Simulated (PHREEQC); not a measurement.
Predominance of Fe at 25 °C: total Fe 0.0001 mol/kgw, in an inert sodium salt; pH is set by adding NaOH or an inert acid, and the ionic strength runs from 0.10 to 0.23 mol/kgw over the map. No CO2 enters from the air. The second axis is log10 of total F in mol/kgw; Fe is present as Fe(3), under 0.21 atm of O2. The run lets Hematite precipitate or redissolve, and no other solid.  Each point names the form that holds most of the Fe.

Model: ion-association model, wateq4f.dat, run in PHREEQC.

```
log total F | pH from 1 to 9 in steps of 0.5
  -2.6 | 3 3 1 1 1 1 1 1 1 1 1 1 1 1 1 1 1
 -3.02 | 3 1 1 1 1 1 1 1 1 1 1 1 1 1 1 1 1
 -3.43 | 3 1 1 1 1 1 1 1 1 1 1 1 1 1 1 1 1
 -3.85 | 2 1 1 1 1 1 1 1 1 1 1 1 1 1 1 1 1
 -4.27 | 2 1 1 1 1 1 1 1 1 1 1 1 1 1 1 1 1
 -4.68 | 2 1 1 1 1 1 1 1 1 1 1 1 1 1 1 1 1
  -5.1 | 2 1 1 1 1 1 1 1 1 1 1 1 1 1 1 1 1
 -5.52 | 2 1 1 1 1 1 1 1 1 1 1 1 1 1 1 1 1
 -5.93 | 2 1 1 1 1 1 1 1 1 1 1 1 1 1 1 1 1
 -6.35 | 2 1 1 1 1 1 1 1 1 1 1 1 1 1 1 1 1
 -6.77 | 2 1 1 1 1 1 1 1 1 1 1 1 1 1 1 1 1
 -7.18 | 2 1 1 1 1 1 1 1 1 1 1 1 1 1 1 1 1
  -7.6 | 2 1 1 1 1 1 1 1 1 1 1 1 1 1 1 1 1
```

Key: 1 = Hematite (solid), 2 = Fe+3, 3 = FeF+2.

Phases and species missing from the database can't appear, and slow reactions may keep a real system off this map. Fluoro complexes past AlF4- and FeF3 are missing from the database.
